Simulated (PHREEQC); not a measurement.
PHREEQC input (ion-association model, wateq4f.dat):

```
SOLUTION_MASTER_SPECIES
  Tma  Tma+  0  Tma  74.145  # tetramethylammonium, taken as a free cation
SOLUTION_SPECIES
  Tma+ = Tma+
    -log_k 0
    -gamma 4.0 0
SOLUTION 1
  temp 25
  units mol/kgw
  pH 7 charge
  F 0.12
  Tma 0.12
  Si 7.9e-07
END
```

Output (species under 1e-12 mol/kgw left out):

```
Initial solution 1.

-----------------------------Solution composition------------------------------

	Elements           Molality       Moles

	F                 1.200e-01   1.200e-01
	Si                7.900e-07   7.900e-07
	Tma               1.200e-01   1.200e-01

----------------------------Description of solution----------------------------

                                       pH  =   8.079      Charge balance
                                       pe  =   4.000
                        Activity of water  =   0.996
                 Ionic strength (mol/kgw)  =   1.200e-01
                       Mass of water (kg)  =   1.000e+00
                 Total alkalinity (eq/kg)  =   1.760e-18
                       Temperature (°C)  =  25.00
                  Electrical balance (eq)  =  -6.939e-17
 Percent error, 100*(Cat-|An|)/(Cat+|An|)  =  -0.00
                               Iterations  =   6
                                  Total H  = 1.110124e+02
                                  Total O  = 5.550622e+01

----------------------------Distribution of species----------------------------

                                               Log       Log       Log    mole V
   Species          Molality    Activity  Molality  Activity     Gamma  cm³/mol

   OH-             1.599e-06   1.196e-06    -5.796    -5.922    -0.126     (0)
   H+              1.019e-08   8.339e-09    -7.992    -8.079    -0.087      0.00
   H2O             5.551e+01   9.959e-01     1.744    -0.002     0.000     18.07
F             1.200e-01
   F-              1.200e-01   8.971e-02    -0.921    -1.047    -0.126     (0)
   HF              1.091e-06   1.122e-06    -5.962    -5.950     0.012     (0)
   HF2-            5.165e-07   3.861e-07    -6.287    -6.413    -0.126     (0)
   H2F2            3.190e-12   3.280e-12   -11.496   -11.484     0.012     (0)
Si            7.900e-07
   H4SiO4          7.715e-07   7.931e-07    -6.113    -6.101     0.012     (0)
   H3SiO4-         1.855e-08   1.402e-08    -7.732    -7.853    -0.121     (0)
Tma           1.200e-01
   Tma+            1.200e-01   9.073e-02    -0.921    -1.042    -0.121     (0)

------------------------------Saturation indices-------------------------------

  Phase               SI** log IAP   log K(298 K,   1 atm)

  Chalcedony       -2.55     -6.10   -3.55  SiO2
  Cristobalite     -2.51     -6.10   -3.59  SiO2
  H2(g)           -24.16    -27.31   -3.15  H2
  H2O(g)           -1.51     -0.00    1.51  H2O
  O2(g)           -34.88    -37.77   -2.89  O2
  Quartz           -2.12     -6.10   -3.98  SiO2
  Silicagel        -3.08     -6.10   -3.02  SiO2
  SiO2(a)          -3.39     -6.10   -2.71  SiO2

**For a gas, SI = log10(fugacity). Fugacity = pressure * phi / 1 atm.
  For ideal gases, phi = 1.
```

This is a speciation only: nothing precipitates in the calculation. (CH3)4N+ isn't in the database: it is added as a free cation with an ion size of 4 Å. SiF6-2 is the database's only silicon fluoride. Rows of some solids may be left out of the saturation table. The pe isn't typed and stays at its default of 4, so the indices of metals, sulfur and redox gases mean little.
